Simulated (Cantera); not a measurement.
A perfectly stirred reactor is fed with 2.74 % C₂H₆, 20.4 % O₂, 76.8 % N₂, equivalence ratio 0.47, at 7500 Torr; it is adiabatic with a 475 K inlet, and is followed from long to short residence time, starting on the burning branch (τ in s: 0.049, 0.026, 0.014, 0.0072, 0.0038, 0.002, 0.0011, 0.00056, 0.0003, 0.00016, 8.3e-05, 4.4e-05).

Model: GRI-Mech 3.0 (53 species, 325 reactions), integrated in Cantera.

Task: Predict: blow-out, bracketed by the residence times tried; x(C₂H₆) at τ = 49.0 ms; x(O₂) at τ = 49.0 ms; x(OH) at τ = 49.0 ms; x(H₂) at τ = 49.0 ms; x(C₂H₆) at τ = 1.10 ms; x(O₂) at τ = 1.10 ms; x(OH) at τ = 1.10 ms; x(HCN) at τ = 1.10 ms; x(H₂) at τ = 1.10 ms.

Result: 
| Property | Value |
|---|---|
| blow-out, bracketed by the residence times tried | burning at 1.10 ms, out at 0.560 ms |
| x(C₂H₆) at τ = 49.0 ms | 2.52e-6 |
| x(O₂) at τ = 49.0 ms | 0.107 |
| x(OH) at τ = 49.0 ms | 0.000161 |
| x(H₂) at τ = 49.0 ms | 6.39e-6 |
| x(C₂H₆) at τ = 1.10 ms | 7.39e-5 |
| x(O₂) at τ = 1.10 ms | 0.111 |
| x(OH) at τ = 1.10 ms | 0.000215 |
| x(HCN) at τ = 1.10 ms | 2.52e-9 |
| x(H₂) at τ = 1.10 ms | 0.000155 |
